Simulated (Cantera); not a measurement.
Predominance diagram of Cu at 875 K against the partial pressures of O2 and F2 (log10, bar). Standard-state values (1 bar) from the NASA 1993 polynomials, evaluated with Cantera. Candidates: Cu(s), CuF2(s), CuO(s), Cu2O(s). Only these pure phases compete in this equilibrium. 

Question: Which phase is stable at these pairs, and which metal-bearing vapour leads over it? (-10.7, -7.3); (-3.1, -19.7); (-15.3, -15.6); (-10.7, -23.9); (-10.7, 1); (-22.9, -28); (-16.8, -15.6)

Answer: 
| log p(O2) | log p(F2) | phase | chief vapour | log p (bar) |
|---|---|---|---|---|
| -10.7 | -7.3 | CuF2(s) | CuF2 | -6.8 |
| -3.1 | -19.7 | CuF2(s) | CuF2 | -6.8 |
| -15.3 | -15.6 | CuF2(s) | CuF2 | -6.8 |
| -10.7 | -23.9 | Cu2O(s) | CuF2 | -6.9 |
| -10.7 | 1 | CuF2(s) | CuF2 | -6.8 |
| -22.9 | -28 | Cu(s) | CuF | -8.6 |
| -16.8 | -15.6 | CuF2(s) | CuF2 | -6.8 |
